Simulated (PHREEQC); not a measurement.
TMAH is added in steps, without added water, to 1 kg of water holding 1.1 mmol/kgw NaOH, 0.9 mmol/kgw H4SiO4 and 77 mmol/kgw (CH3)4NCl, at 25 °C. Oxygen is held at 0.21 atm. No CO2 enters from the air. Nothing may precipitate in this run.

Base run: PHREEQC, ion-association model, wateq4f.dat. Each further column changes one thing. The table gives pH.

| TMAH added (mol) | base | (CH3)4NCl left out | NaOH replaced by Na2SO4 at the same molality | solids may form |
|---|---|---|---|---|
| 0 | 10.43 | 10.52 | ? | 10.43 |
| 9.167e-05 | 10.51 | 10.60 | 8.73 | 10.51 |
| 0.0001833 | 10.58 | 10.67 | 9.08 | 10.58 |
| 0.000275 | 10.64 | 10.74 | 9.30 | 10.64 |
| 0.0003667 | 10.70 | 10.79 | ? | 10.70 |
| 0.0004583 | 10.75 | 10.84 | ? | 10.75 |
| 0.00055 | 10.80 | 10.89 | ? | 10.80 |
| 0.0006417 | 10.84 | 10.93 | 9.89 | 10.84 |
| 0.0007333 | 10.88 | 10.97 | ? | 10.88 |
| 0.000825 | 10.92 | 11.01 | ? | 10.92 |
| 0.0009167 | 10.96 | 11.04 | 10.24 | 10.96 |
| 0.001008 | 10.99 | 11.07 | 10.34 | 10.99 |
| 0.0011 | 11.02 | 11.10 | 10.43 | 11.02 |

**Question.** What belongs in the gaps?

**Answer.** 
- 0, NaOH replaced by Na2SO4 at the same molality: 6.42
- 0.0003667, NaOH replaced by Na2SO4 at the same molality: 9.48
- 0.0004583, NaOH replaced by Na2SO4 at the same molality: 9.63
- 0.00055, NaOH replaced by Na2SO4 at the same molality: 9.77
- 0.0007333, NaOH replaced by Na2SO4 at the same molality: 10.02
- 0.000825, NaOH replaced by Na2SO4 at the same molality: 10.13

(CH3)4N+ isn't in the database: it is added as a free cation with an ion size of 4 Å. Solids allowed in the column 'solids may form': SiO2(a), Halite.
